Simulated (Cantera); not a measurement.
Input: 1 mol CH4, 0.035 mol NH3, 2.6 mol N2, 0.57 mol CO2, held at 1548 K and 7.50 Torr.

Cantera equilibrium calculation (NASA polynomials, part measured and part estimated; ideal gas, pure solids and liquids). Candidate condensed phases: C, C6H6, C7H8, C8H18, H2O; 136 gas species. Kinetics and transport are ignored.

Base state: N2 0.450, H2 0.353, CO 0.196, HCN 0.000585, H 0.000183, HNC 1.15e-5 (mole fractions); condensed: C(graphite).

**Question.** What changes in the equilibrium state with this change: CH4 replaced by acetone?

**Answer.** 
```csv
species,before,after
H2,0.353,0.390
N2,0.450,0.335
CO,0.196,0.274
HCN,0.000585,0.000531
HNC,1.15e-5,1.04e-5
H,0.000183,0.000192
"C(graphite), mol",0.426,1.43
```
The feed counts by its element totals alone.

**Question.** What changes in the equilibrium state with this change: CH4 replaced by C3H8?

**Answer.** 
```
species             before     after
----------------  --------  --------
H2                   0.353     0.518
N2                   0.450     0.335
CO                   0.196     0.146
H                 0.000183  0.000222
HCN               0.000585  0.000611
HNC                1.15e-5   1.20e-5
C(graphite), mol     0.426      2.42
```
